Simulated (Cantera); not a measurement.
What does this Cantera script print?

```python
import numpy as np
import cantera as ct

gas_names = """
    CL2 N2 BCL3 N
""".split()
cond_names = """
    BN(s) B(b) B(L)
""".split()


# ... load() reads the species with a 1 bar reference pressure and builds the phases ...
species = {s.name: s for s in load("nasa_gas.yaml", gas_names) + load("nasa_condensed.yaml", cond_names)}
# Each term lists the table entries of one substance; the one whose range holds T is used.
reactions = {
    '3 Cl2(g) + 2 BN = N2(g) + 2 BCl3(g)':
        [(-3, ['CL2']), (-2, ['BN(s)']), (1, ['N2']), (2, ['BCL3'])],
    'N(g) + B = BN':
        [(-1, ['N']), (-1, ['B(b)', 'B(L)']), (1, ['BN(s)'])],
}


def pick(names, T):
    return next(species[n] for n in names if species[n].thermo.min_temp <= T <= species[n].thermo.max_temp)


results = []
for label, terms in reactions.items():
    print(label)
    print("     T/K   dH/kJ  dS/(J/K)   dG/kJ   log10 K")
    for T in [1948, 1998, 2048, 2098, 2148, 2198, 2248]:
        used = [(nu, pick(names, T)) for nu, names in terms]
        dH = sum(nu * s.thermo.h(T) for nu, s in used) / 1e6
        dS = sum(nu * s.thermo.s(T) for nu, s in used) / 1e3
        dG = dH - T * dS / 1e3
        logK = -dG * 1e6 / (ct.gas_constant * T * np.log(10))
        results.append((label, T, dH, dS, dG, logK, [s.name for _, s in used]))
        print(f"{T:8g} {dH:8.1f} {dS:8.1f} {dG:8.1f} {logK:8.2f}")
```

It prints:

```
3 Cl2(g) + 2 BN = N2(g) + 2 BCl3(g)
     T/K   dH/kJ  dS/(J/K)   dG/kJ   log10 K
    1948   -315.1     68.1   -447.7    12.00
    1998   -315.8     67.7   -451.1    11.79
    2048   -316.5     67.4   -454.5    11.59
    2098   -317.2     67.0   -457.8    11.40
    2148   -318.0     66.7   -461.2    11.21
    2198   -318.7     66.3   -464.5    11.04
    2248   -319.5     66.0   -467.8    10.87
N(g) + B = BN
     T/K   dH/kJ  dS/(J/K)   dG/kJ   log10 K
    1948   -728.2   -153.3   -429.5    11.52
    1998   -728.2   -153.3   -421.8    11.03
    2048   -728.2   -153.4   -414.2    10.56
    2098   -728.3   -153.4   -406.5    10.12
    2148   -728.3   -153.4   -398.8     9.70
    2198   -728.4   -153.4   -391.2     9.30
    2248   -728.5   -153.4   -383.5     8.91
```

Cantera with NASA thermochemical tables; ideal gases at 1 bar, condensed phases pure. Condensed species are held in their standard states even where they would react or evaporate.
